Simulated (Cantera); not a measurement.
Sublimation and decomposition of ceramics: TiN + C + N₂

A closed system holds: 1 mol TiN, 0.053 mol C, 2.8 mol N₂.

Equilibrium computed with Cantera from the NASA thermochemical tables; the gas is ideal and each condensed phase is pure. Candidate condensed phases: C, Ti, TiC, TiN; 13 gas species. Mutual solubility and eutectic melting of coexisting phases are not modelled. TiN, TiC: taken at fixed stoichiometry. Condensed phases not in the tables: solid solutions among these carbides, nitrides and lower oxides. Equilibrium is a limit: real reactors are often held back by kinetics, nucleation or transport.

Map the stable condensed phases over T = 1423, 1623, 1823, 2023, 2223, 2423, 2623, 2823, 3023 K and P in Pa = 1, 4, 16, 63, 250, 1000, 4000, 16000, 63000, 250000, 1000000.


```
T in K \ P in Pa
               1       4      16      63     250    1000    4000   16000   63000  250000 1000000
   3023        A       A       A       A       A       B       B       C       C       C       C
   2823        A       A       A       A       B       B       C       C       C       C       C
   2623        A       A       B       B       B       C       C       C       C       C       C
   2423        B       B       B       B       C       C       C       C       C       C       C
   2223        B       B       C       C       C       C       C       C       C       C       C
   2023        C       C       C       C       C       C       C       C       C       C       D
   1823        C       C       C       C       C       C       C       C       D       D       D
   1623        C       C       C       C       C       C       C       D       D       D       D
   1423        C       C       C       C       D       D       D       D       D       D       D
```
A: gas only; B: TiC; C: TiC + TiN; D: C + TiN.
